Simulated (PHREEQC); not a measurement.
PHREEQC input (ion-association model, wateq4f.dat):

```
SOLUTION 1
  temp 25
  units mol/kgw
  pH 7 charge
  S(6) 0.0016
  Na 0.0016
  N(-3) 0.11
  Cl 0.026
  Li 0.026
END
```

Output (species under 1e-10 mol/kgw left out):

```
Initial solution 1.

-----------------------------Solution composition------------------------------

	Elements           Molality       Moles

	Cl                2.600e-02   2.600e-02
	Li                2.600e-02   2.600e-02
	N(-3)             1.100e-01   1.100e-01
	Na                1.600e-03   1.600e-03
	S(6)              1.600e-03   1.600e-03

----------------------------Description of solution----------------------------

                                       pH  =  10.933      Charge balance
                                       pe  =   4.000
                        Activity of water  =   0.997
                 Ionic strength (mol/kgw)  =   3.158e-02
                       Mass of water (kg)  =   1.000e+00
                 Total alkalinity (eq/kg)  =   1.084e-01
                       Temperature (°C)  =  25.00
                  Electrical balance (eq)  =  -1.641e-10
 Percent error, 100*(Cat-|An|)/(Cat+|An|)  =  -0.00
                               Iterations  =   8
                                  Total H  = 1.113461e+02
                                  Total O  = 5.551364e+01

----------------------------Distribution of species----------------------------

                                               Log       Log       Log    mole V
   Species          Molality    Activity  Molality  Activity     Gamma  cm³/mol

   OH-             1.019e-03   8.565e-04    -2.992    -3.067    -0.075     (0)
   H2O             5.551e+01   9.972e-01     1.744    -0.001     0.000     18.07
Cl            2.600e-02
   Cl-             2.600e-02   2.189e-02    -1.585    -1.660    -0.075     (0)
Li            2.600e-02
   Li+             2.591e-02   2.220e-02    -1.587    -1.654    -0.067     (0)
   LiSO4-          8.809e-05   7.495e-05    -4.055    -4.125    -0.070     (0)
N(-3)         1.100e-01
   NH3             1.074e-01   1.074e-01    -0.969    -0.969     0.000     (0)
   NH4+            2.593e-03   2.196e-03    -2.586    -2.658    -0.072     (0)
   NH4SO4-         2.572e-05   2.188e-05    -4.590    -4.660    -0.070     (0)
Na            1.600e-03
   Na+             1.594e-03   1.353e-03    -2.798    -2.869    -0.071     (0)
   NaSO4-          6.147e-06   5.245e-06    -5.211    -5.280    -0.069     (0)
S(6)          1.600e-03
   SO4-2           1.480e-03   7.734e-04    -2.830    -3.112    -0.282     (0)
   LiSO4-          8.809e-05   7.495e-05    -4.055    -4.125    -0.070     (0)
   NH4SO4-         2.572e-05   2.188e-05    -4.590    -4.660    -0.070     (0)
   NaSO4-          6.147e-06   5.245e-06    -5.211    -5.280    -0.069     (0)

------------------------------Saturation indices-------------------------------

  Phase               SI** log IAP   log K(298 K,   1 atm)

  H2(g)           -29.87    -33.02   -3.15  H2
  H2O(g)           -1.51     -0.00    1.51  H2O
  Halite           -6.11     -4.53    1.58  NaCl
  Mirabilite       -7.75     -8.86   -1.11  Na2SO4:10H2O
  NH3(g)           -2.74     -0.97    1.77  NH3
  O2(g)           -23.46    -26.35   -2.89  O2
  Thenardite       -8.67     -8.85   -0.18  Na2SO4

**For a gas, SI = log10(fugacity). Fugacity = pressure * phi / 1 atm.
  For ideal gases, phi = 1.
```

No solid was allowed to form. Rows of some solids may be left out of the saturation table. The pe isn't typed and stays at its default of 4, so the indices of metals, sulfur and redox gases mean little.
